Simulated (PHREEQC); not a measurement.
Model water analysis in mmol/kgw, 25 °C, pH 3.39, pe 10.8: Na 11.3; K 0.246; Ca 1.68; Mg 5.46; Cl 3.47; S(6) 11.8; Fe(3) 0.0228; Ba 0.00746.

Valence states are taken as typed.

Computed with PHREEQC (ion-association model, phreeqc.dat).

**Question.** The ionic strength comes out as 0.0350 mol/kgw. What activity coefficients do KSO4-, Cl-, HSO4-, Fe(SO4)2-, SO4-2 get?

**Answer.** KSO4- 0.85, Cl- 0.84, HSO4- 0.84, Fe(SO4)2- 0.84, SO4-2 0.51.

Precipitation was switched off in this run. Examples of supersaturated solids here: Barite, Jarosite-K. Others may be too. Species that the database lacks are ignored.
